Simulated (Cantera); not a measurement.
Input (Python, Cantera) and output of one run.

```python
import numpy as np
import cantera as ct

gas_names = """
    CS2 K
""".split()
cond_names = """
    K(cr) K(L) C(gr) K2S(1) K2S(2) K2S(3) K2S(L)
""".split()


# ... load() reads the species with a 1 bar reference pressure and builds the phases ...
species = {s.name: s for s in load("nasa_gas.yaml", gas_names) + load("nasa_condensed.yaml", cond_names)}
# Each term lists the table entries of one substance; the one whose range holds T is used.
reactions = {
    'CS2(g) + 4 K = C + 2 K2S':
        [(-1, ['CS2']), (-4, ['K(cr)', 'K(L)']), (1, ['C(gr)']), (2, ['K2S(1)', 'K2S(2)', 'K2S(3)', 'K2S(L)'])],
    'CS2(g) + 4 K(g) = 2 K2S + C':
        [(-1, ['CS2']), (-4, ['K']), (2, ['K2S(1)', 'K2S(2)', 'K2S(3)', 'K2S(L)']), (1, ['C(gr)'])],
}


def pick(names, T):
    return next(species[n] for n in names if species[n].thermo.min_temp <= T <= species[n].thermo.max_temp)


results = []
for label, terms in reactions.items():
    print(label)
    print("     T/K   dH/kJ  dS/(J/K)   dG/kJ   log10 K")
    for T in [300, 1098, 1148, 1198, 1248, 1298]:
        used = [(nu, pick(names, T)) for nu, names in terms]
        dH = sum(nu * s.thermo.h(T) for nu, s in used) / 1e6
        dS = sum(nu * s.thermo.s(T) for nu, s in used) / 1e3
        dG = dH - T * dS / 1e3
        logK = -dG * 1e6 / (ct.gas_constant * T * np.log(10))
        results.append((label, T, dH, dS, dG, logK, [s.name for _, s in used]))
        print(f"{T:8g} {dH:8.1f} {dS:8.1f} {dG:8.1f} {logK:8.2f}")
```

Output:

```
CS2(g) + 4 K = C + 2 K2S
     T/K   dH/kJ  dS/(J/K)   dG/kJ   log10 K
     300   -870.1   -260.4   -791.9   137.88
    1098   -848.2   -258.7   -564.1    26.84
    1148   -842.2   -253.4   -551.3    25.09
    1198   -836.4   -248.4   -538.8    23.49
    1248   -800.8   -219.3   -527.1    22.06
    1298   -799.4   -218.2   -516.2    20.77
CS2(g) + 4 K(g) = 2 K2S + C
     T/K   dH/kJ  dS/(J/K)   dG/kJ   log10 K
     300  -1226.0   -642.9  -1033.1   179.88
    1098  -1163.7   -562.4   -546.3    25.99
    1148  -1155.5   -555.1   -518.3    23.58
    1198  -1147.4   -548.1   -490.8    21.40
    1248  -1109.3   -517.0   -464.2    19.43
    1298  -1105.3   -513.8   -438.4    17.64
```

Standard-state values (1 bar) from the NASA 1993 polynomials, evaluated with Cantera. Condensed species are held in their standard states even where they would react or evaporate.
